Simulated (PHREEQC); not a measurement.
PHREEQC input (ion-association model, wateq4f.dat):

```
SOLUTION 1
  temp 25
  units mol/kgw
  pH 7 charge
  N(5) 0.021
  S(6) 0.0012
  Zn 0.0012
  Cl 0.00022
  K 0.00022
END
```

Output:

```
Initial solution 1.

-----------------------------Solution composition------------------------------

	Elements           Molality       Moles

	Cl                2.200e-04   2.200e-04
	K                 2.200e-04   2.200e-04
	N(5)              2.100e-02   2.100e-02
	S(6)              1.200e-03   1.200e-03
	Zn                1.200e-03   1.200e-03

----------------------------Description of solution----------------------------

                                       pH  =   1.745      Charge balance
                                       pe  =   4.000
                        Activity of water  =   0.999
                 Ionic strength (mol/kgw)  =   2.461e-02
                       Mass of water (kg)  =   1.000e+00
                 Total alkalinity (eq/kg)  =  -2.100e-02
                       Temperature (°C)  =  25.00
                  Electrical balance (eq)  =   8.676e-15
 Percent error, 100*(Cat-|An|)/(Cat+|An|)  =   0.00
                               Iterations  =   9
                                  Total H  = 1.110334e+02
                                  Total O  = 5.557402e+01

----------------------------Distribution of species----------------------------

                                               Log       Log       Log    mole V
   Species          Molality    Activity  Molality  Activity     Gamma  cm³/mol

   H+              2.039e-02   1.798e-02    -1.691    -1.745    -0.055      0.00
   OH-             6.504e-13   5.564e-13   -12.187   -12.255    -0.068     (0)
   H2O             5.551e+01   9.992e-01     1.744    -0.000     0.000     18.07
Cl            2.200e-04
   Cl-             2.196e-04   1.880e-04    -3.658    -3.726    -0.067     (0)
   ZnCl+           3.873e-07   3.325e-07    -6.412    -6.478    -0.066     (0)
   ZnCl2           6.509e-11   6.546e-11   -10.186   -10.184     0.002     (0)
   ZnOHCl          2.260e-13   2.273e-13   -12.646   -12.643     0.002     (0)
   ZnCl3-          1.609e-14   1.381e-14   -13.793   -13.860    -0.066     (0)
   ZnCl4-2         2.338e-18   1.302e-18   -17.631   -17.886    -0.254     (0)
H(0)          4.550e-15
   H2              2.275e-15   2.288e-15   -14.643   -14.641     0.002     (0)
K             2.200e-04
   K+              2.195e-04   1.880e-04    -3.658    -3.726    -0.067     (0)
   KSO4-           4.592e-07   3.976e-07    -6.338    -6.401    -0.063     (0)
N(5)          2.100e-02
   NO3-            2.100e-02   1.790e-02    -1.678    -1.747    -0.069     (0)
O(0)          0.000e+00
   O2              0.000e+00   0.000e+00   -63.102   -63.100     0.002     (0)
S(6)          1.200e-03
   HSO4-           6.110e-04   5.261e-04    -3.214    -3.279    -0.065     (0)
   SO4-2           5.420e-04   3.010e-04    -3.266    -3.521    -0.255     (0)
   ZnSO4           4.609e-05   4.635e-05    -4.336    -4.334     0.002     (0)
   KSO4-           4.592e-07   3.976e-07    -6.338    -6.401    -0.063     (0)
   Zn(SO4)2-2      2.071e-07   1.134e-07    -6.684    -6.945    -0.262     (0)
Zn            1.200e-03
   Zn+2            1.153e-03   6.569e-04    -2.938    -3.183    -0.244     (0)
   ZnSO4           4.609e-05   4.635e-05    -4.336    -4.334     0.002     (0)
   ZnCl+           3.873e-07   3.325e-07    -6.412    -6.478    -0.066     (0)
   Zn(SO4)2-2      2.071e-07   1.134e-07    -6.684    -6.945    -0.262     (0)
   ZnCl2           6.509e-11   6.546e-11   -10.186   -10.184     0.002     (0)
   ZnOH+           4.654e-11   4.003e-11   -10.332   -10.398    -0.065     (0)
   ZnOHCl          2.260e-13   2.273e-13   -12.646   -12.643     0.002     (0)
   ZnCl3-          1.609e-14   1.381e-14   -13.793   -13.860    -0.066     (0)
   Zn(OH)2         2.540e-17   2.555e-17   -16.595   -16.593     0.002     (0)
   ZnCl4-2         2.338e-18   1.302e-18   -17.631   -17.886    -0.254     (0)
   Zn(OH)3-        5.220e-27   4.491e-27   -26.282   -26.348    -0.065     (0)
   Zn(OH)4-2       7.225e-38   3.956e-38   -37.141   -37.403    -0.262     (0)

------------------------------Saturation indices-------------------------------

  Phase               SI** log IAP   log K(298 K,   1 atm)

  Bianchite        -4.94     -6.71   -1.76  ZnSO4:6H2O
  Goslarite        -4.75     -6.71   -1.96  ZnSO4:7H2O
  H2(g)           -11.49    -14.64   -3.15  H2
  H2O(g)           -1.51     -0.00    1.51  H2O
  O2(g)           -60.21    -63.10   -2.89  O2
  Zincite(c)      -10.83      0.31   11.14  ZnO
  Zincosite        -9.71     -6.70    3.01  ZnSO4
  Zn(NO3)2:6H2O   -10.12     -6.68    3.44  Zn(NO3)2:6H2O
  Zn(OH)2-a       -12.14      0.31   12.45  Zn(OH)2
  Zn(OH)2-b       -11.44      0.31   11.75  Zn(OH)2
  Zn(OH)2-c       -11.89      0.31   12.20  Zn(OH)2
  Zn(OH)2-e       -11.19      0.31   11.50  Zn(OH)2
  Zn(OH)2-g       -11.40      0.31   11.71  Zn(OH)2
  Zn2(OH)2SO4     -13.90     -6.40    7.50  Zn2(OH)2SO4
  Zn2(OH)3Cl      -20.06     -4.86   15.20  Zn2(OH)3Cl
  Zn3O(SO4)2      -32.12    -13.10   19.02  ZnO:2ZnSO4
  Zn4(OH)6SO4     -34.18     -5.78   28.40  Zn4(OH)6SO4
  Zn5(OH)8Cl2     -47.90     -9.40   38.50  Zn5(OH)8Cl2
  ZnCl2           -17.66    -10.63    7.03  ZnCl2
  ZnMetal         -36.94    -11.18   25.76  Zn
  ZnO(a)          -11.00      0.31   11.31  ZnO
  ZnSO4:H2O        -6.13     -6.70   -0.57  ZnSO4:H2O

**For a gas, SI = log10(fugacity). Fugacity = pressure * phi / 1 atm.
  For ideal gases, phi = 1.
```

Precipitation was switched off in this run. Species that the database lacks are ignored. Rows of some solids may be left out of the saturation table. The pe isn't typed and stays at its default of 4, so the indices of metals, sulfur and redox gases mean little.
